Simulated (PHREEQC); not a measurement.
## Reverse-osmosis permeate

A made-up water analysis in mg/L, 25 °C, pH 5.65, pe 0.1: Na 2.39; K 0.000519; Ca 1.2; Mg 0.648; Cl 1.7; S(6) as SO4 1.48; Alkalinity as HCO3 8.32; Br 0.0654; Si as SiO2 0.0258; Ba 0.214.

Cl is adjusted to close the charge balance.
Valence states are taken as typed.

All values are PHREEQC results (ion-association model, wateq4f.dat), not measurements.

Each row changes one thing in this solution. No solid was allowed to form.

| case | CO2 (mol/kgw) | MgSO4 (mol/kgw) | CaHCO3+ (mol/kgw) | HSO4- (mol/kgw) | CO3-2 (mol/kgw) | BaHCO3+ (mol/kgw) | SI of Barite (BaSO4) | SI of Quartz (SiO2) |
|---|---|---|---|---|---|---|---|---|
| as made | 0.000684 | 8.10e-8 | 4.87e-8 | 3.12e-9 | 3.08e-9 | 1.90e-9 | -0.73 | -2.39 |
| Br from 0.0654 to 0.0327 mg/L | 0.000684 | 8.10e-8 | 4.87e-8 | 3.12e-9 | 3.08e-9 | 1.90e-9 | -0.73 | -2.39 |
| temperature from 25 to 40 °C at the same typed pH | 0.000603 | 1.16e-7 | 5.74e-8 | 4.40e-9 | 3.94e-9 | 3.03e-9 | -0.93 | -2.60 |
| pH from 5.65 to 5.5 at the same alkalinity | 0.000972 | 8.09e-8 | 4.90e-8 | ? | 2.19e-9 | ? | -0.73 | -2.39 |
| K from 0.000519 to 0.00104 mg/L | 0.000684 | 8.10e-8 | 4.87e-8 | 3.12e-9 | 3.08e-9 | 1.90e-9 | -0.73 | -2.39 |

### Question
Some entries are withheld; supply them.

### Answer

- pH from 5.65 to 5.5 at the same alkalinity, HSO4- (mol/kgw): 4.41e-9
- pH from 5.65 to 5.5 at the same alkalinity, BaHCO3+ (mol/kgw): 1.91e-9

Species that the database lacks are ignored. Away from 25 °C the constants follow the database's enthalpies or fits; those with neither stay at their 25 °C values.
